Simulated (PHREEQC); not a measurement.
Dissolve 0.02 mol/kgw NaH2PO4, 0.0067 mol/kgw NaF and 0.14 mol/kgw NaCl at 35 °C. Closed to the air; pH follows from the charge balance.

Equilibrium calculation in PHREEQC: ion-association model, wateq4f.dat.

Each row changes one thing in this solution. This is a speciation only: nothing precipitates in the calculation.

```
case                                              pH  ionic strength (mol/kgw)  F- (mol/kgw)  NaF (mol/kgw)  HF (mol/kgw)  HF2- (mol/kgw)
----------------------------------------------  ----  ------------------------  ------------  -------------  ------------  --------------
as made                                         4.76                     0.167       0.00625       0.000310      0.000134         3.57e-6
NaH2PO4 left out                                7.27                       ___       0.00641       0.000288       4.40e-7         1.19e-8
NaCl left out                                   4.91                    0.0268       0.00650        7.18e-5      0.000121         3.25e-6
0.0028 mol/kgw CO2 added                        4.67                     0.167       0.00622       0.000308      0.000167         4.41e-6
NaH2PO4 replaced by H3PO4 at the same molality  2.28                     0.153           ___        3.82e-5           ___         2.06e-5
0.079 mol/kgw (CH3)4NCl added                   4.73                       ___       0.00627       0.000284      0.000136             ___
```

Q: Complete the blanks.

A: 
- NaH2PO4 left out, ionic strength (mol/kgw): 0.146
- NaH2PO4 replaced by H3PO4 at the same molality, F- (mol/kgw): 0.000858
- NaH2PO4 replaced by H3PO4 at the same molality, HF (mol/kgw): 0.00564
- 0.079 mol/kgw (CH3)4NCl added, ionic strength (mol/kgw): 0.246
- 0.079 mol/kgw (CH3)4NCl added, HF2- (mol/kgw): 3.69e-6

H3PO4, which wateq4f.dat lacks, is added to it with the constant of phreeqc.dat.
